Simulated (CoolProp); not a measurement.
A single-stage vapour-compression cycle with the fluid: evaporating at 213.15 K (dew point), condensing at 234.15 K (bubble point), superheat 2 K, subcooling 2 K, compressor efficiency 0.8, no pressure losses. The same conditions are run with several fluids, on thermodynamics alone (safety and materials aside).

Model: reference Helmholtz-energy equation of state of each fluid (ethane: Bücker 2006; R1234yf: Lemmon 2022; R125: Lemmon 2005; R1234ze(E): Thol 2016; CH2F2 (R32): Tillner-Roth 1997; CHF3 (R23): Penoncello 2003), in CoolProp.

```tsv
fluid	cooling COP	pressure ratio	discharge temperature (K)	refrigerating effect (kJ/kg)	volumetric capacity (kJ/m³)
ethane	7.34	2.12	256.0	400	2770
R1234yf	7.62	3.10	247.0	(withheld)	(withheld)
R125	7.55	2.86	246.8	151	564
R1234ze(E)	7.63	3.47	249.5	196	(withheld)
CH2F2 (R32)	(withheld)	2.86	280.1	362	705
CHF3 (R23)	7.30	2.35	260.3	196	2620
```

### Question
Fill in the missing entries.

### Answer

- R1234yf, refrigerating effect (kJ/kg): 175
- R1234yf, volumetric capacity (kJ/m³): 239
- R1234ze(E), volumetric capacity (kJ/m³): 140
- CH2F2 (R32), cooling COP: 7.39
